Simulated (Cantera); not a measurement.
Stirred combustor or abatement burner

A perfectly stirred reactor is fed with 3.91 % C₂H₄, 20.2 % O₂, 75.9 % N₂, equivalence ratio 0.58, at 3.26 atm; it is adiabatic with a 625 K inlet, and is followed from long to short residence time, starting on the burning branch (τ in s: 0.13, 0.066, 0.033, 0.016, 0.008, 0.004, 0.002, 0.00097, 0.00048, 0.00024, 0.00012, 5.8e-05).

Computed with Cantera and GRI-Mech 3.0 (53 species, 325 reactions). GRI-Mech 3.0 was tuned for natural gas; its chemistry of ethylene as a main component is partial and can be far from experiment.

```csv
τ (s),T (K),x C₂H₄,x O₂,x HCO,x NO,x CH₂CO,x O,x NO₂
0.13,2024,1.07e-6,0.0844,2.50e-9,0.000476,4.19e-7,0.000155,9.56e-7
0.066,2024,1.95e-6,0.0845,4.96e-9,0.000297,7.94e-7,0.000178,6.22e-7
0.033,2022,3.43e-6,0.0845,1.01e-8,0.000194,1.49e-6,0.000221,4.33e-7
0.016,2018,5.87e-6,0.0846,2.13e-8,0.000135,2.79e-6,0.000300,3.26e-7
0.0080,2012,9.37e-6,0.0847,4.43e-8,0.000102,4.94e-6,0.000429,2.63e-7
0.0040,2003,1.45e-5,0.0849,9.30e-8,7.94e-5,8.48e-6,0.000633,2.12e-7
0.0020,1990,2.21e-5,0.0851,1.97e-7,6.21e-5,1.42e-5,0.000942,1.63e-7
0.00097,1970,3.42e-5,0.0856,4.34e-7,4.70e-5,2.37e-5,0.00141,1.17e-7
0.00048,1943,5.29e-5,0.0864,9.32e-7,3.52e-5,3.83e-5,0.00205,8.07e-8
0.00024,1905,8.38e-5,0.0877,1.97e-6,2.64e-5,6.08e-5,0.00282,5.58e-8
0.00012,1854,0.000140,0.0898,4.14e-6,1.96e-5,9.70e-5,0.00365,3.88e-8
5.8e-5,1782,0.000270,0.0937,8.96e-6,1.29e-5,0.000167,0.00424,2.51e-8
```
x: mole fraction; the columns are a selection and need not sum to one.
